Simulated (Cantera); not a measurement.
Source: NASA polynomial tables (part measured, part estimated), evaluated in Cantera. Values are per mole of reaction as written; species without (g) are pure solids or liquids, kept so even where they would boil at 1 bar.

**Question.** Between 375 and 525 K, where is each reaction favourable under standard conditions?
- 3 TiOCl₂(g) + 5 Ti₃O₅ ⇌ 2 TiCl₃ + 4 Ti₄O₇
- 2 TiCl₃(g) + O(g) ⇌ TiCl₄ + TiOCl₂(g)
- 6 TiCl₃(g) + 3 TiO(g) ⇌ O₃(g) + 9 TiCl₂

**Answer.** 
- 3 TiOCl₂(g) + 5 Ti₃O₅ ⇌ 2 TiCl₃ + 4 Ti₄O₇: ΔG° is -929 kJ at 375 K and -839 kJ at 525 K; it stays negative (K > 1). ΔH° is -1186 kJ and ΔS° -661 J/K at 525 K.
- 2 TiCl₃(g) + O(g) ⇌ TiCl₄ + TiOCl₂(g): ΔG° is -438 kJ at 375 K and -407 kJ at 525 K; it stays negative (K > 1). ΔH° is -510 kJ and ΔS° -197 J/K at 525 K.
- 6 TiCl₃(g) + 3 TiO(g) ⇌ O₃(g) + 9 TiCl₂: ΔG° is -835 kJ at 375 K and -606 kJ at 525 K; it stays negative (K > 1). ΔH° is -1394 kJ and ΔS° -1501 J/K at 525 K.
